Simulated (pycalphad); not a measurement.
All values are pycalphad results on the COST 507 light-alloy database (1999) (1 atm), not direct measurements. The database dates from 1999; later assessments differ in places, in temperatures and in the compounds included. Amounts are mole fractions of atoms.

Task: Give the equilibrium state of Al-22.59Si-4.282C (wt.%) at 452 °C.

Result: fcc, fraction 0.611, with 0.48 Si, <0.01 C wt.%; AL4SIC4, fraction 0.207, with 15.3 Si, 26.1 C wt.%; diamond (Si), fraction 0.182, with >99.99 Si, <0.01 C wt.%.

Task: Give the equilibrium state of Al-22.59Si-4.282C (wt.%) at 677 °C.

Result: liquid, fraction 0.812, with 16.3 Si, <0.01 C wt.%; CSI, fraction 0.152, with 70.0 Si, 30.0 C wt.%; AL4SIC4, fraction 0.036, with 15.3 Si, 26.1 C wt.%.

Database names, with the compositions (at.%) that they take in these runs: AL4SIC4: Al 44 C 44 Si 11; CSI: Si 50 C 50.
